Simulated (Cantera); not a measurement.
Input: 1 mol Si, a varied amount of H₂O, 7.9 mol H₂, equilibrated at 13.3 mbar.

Cantera equilibrium calculation (NASA polynomials, part measured and part estimated; ideal gas, pure solids and liquids). Candidate condensed phases: H₂O, Si, SiO₂; 18 gas species. Mutual solubility and eutectic melting of coexisting phases are not modelled. The tables hold silica as quartz up to 1696 K and as liquid above; real silica turns to tridymite and cristobalite and melts near 1996 K. Rates play no part.

### Question
What condenses at these points (T in °C, n(H₂O) in mol): (1350, 4.2); (1300, 0.18); (1350, 0.18); (1300, 0.58); (1250, 1.9); (1150, 1.9)?

### Answer
```
T (°C)  n(H₂O) in mol  condensed phases  Si condensed (%)
------  -------------  ----------------  ----------------
1350              4.2              SiO₂             100.0
1300             0.18                Si              82.0
1350             0.18                Si              82.0
1300             0.58                Si              42.0
1250              1.9              SiO₂              90.0
1150              1.9         Si + SiO₂              91.3
```
